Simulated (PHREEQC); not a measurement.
Part of a PHREEQC output (ion-association model, phreeqc.dat) (species under 1e-09 mol/kgw left out):

```
Initial solution 1.

-----------------------------Solution composition------------------------------

	Elements           Molality       Moles

	Mg                1.800e-01   1.800e-01
	Na                9.000e-05   9.000e-05
	S(6)              1.800e-01   1.800e-01

----------------------------Description of solution----------------------------

                                       pH  =   6.729      Charge balance
                                       pe  =   4.000
    Specific Conductance (µS/cm,  25°C)  = 11793
                        Density (g/cm³)  =   1.01838
                               Volume (L)  =   1.00323
                        Activity of water  =   0.996
                 Ionic strength (mol/kgw)  =   3.111e-01
                       Mass of water (kg)  =   1.000e+00
                 Total alkalinity (eq/kg)  =   1.084e-16
                       Temperature (°C)  =  25.00
                  Electrical balance (eq)  =   5.465e-13
 Percent error, 100*(Cat-|An|)/(Cat+|An|)  =   0.00
                               Iterations  =   9
                                  Total H  = 1.110124e+02
                                  Total O  = 5.622640e+01

----------------------------Distribution of species----------------------------

                                               Log       Log       Log    mole V
   Species          Molality    Activity  Molality  Activity     Gamma  cm³/mol

   H+              2.390e-07   1.867e-07    -6.622    -6.729    -0.107      0.00
   OH-             8.047e-08   5.399e-08    -7.094    -7.268    -0.173     -3.27
   H2O             5.551e+01   9.956e-01     1.744    -0.002     0.000     18.07
Mg            1.800e-01
   MgSO4           1.022e-01   1.098e-01    -0.990    -0.959     0.031      5.84
   Mg+2            7.775e-02   2.433e-02    -1.109    -1.614    -0.505    -20.76
   MgOH+           6.354e-07   4.712e-07    -6.197    -6.327    -0.130     (0)
Na            9.000e-05
   Na+             8.198e-05   5.976e-05    -4.086    -4.224    -0.137     -0.80
   NaSO4-          8.018e-06   5.768e-06    -5.096    -5.239    -0.143     18.62
S(6)          1.800e-01
   MgSO4           1.022e-01   1.098e-01    -0.990    -0.959     0.031      5.84
   SO4-2           7.779e-02   1.926e-02    -1.109    -1.715    -0.606     16.50
   NaSO4-          8.018e-06   5.768e-06    -5.096    -5.239    -0.143     18.62
   HSO4-           4.769e-07   3.495e-07    -6.322    -6.457    -0.135     40.75

------------------------------Saturation indices-------------------------------

  Phase               SI** log IAP   log K(298 K,   1 atm)

  H2(g)           -21.51    -24.61   -3.10  H2
  H2O(g)           -1.50     -0.00    1.50  H2O
  O2(g)           -40.28    -43.17   -2.89  O2

**For a gas, SI = log10(fugacity). Fugacity = pressure * phi / 1 atm.
  For ideal gases, phi = 1.
```

Question: What share of the Na does its main species hold, and what mean charge does dissolved Na carry?

Answer: Na+ holds 91 % of the Na; over all its species the charge per Na is 0.82.

This is a speciation only: nothing precipitates in the calculation. Rows of some solids may be left out of the saturation table. The pe isn't typed and stays at its default of 4, so the indices of metals, sulfur and redox gases mean little.
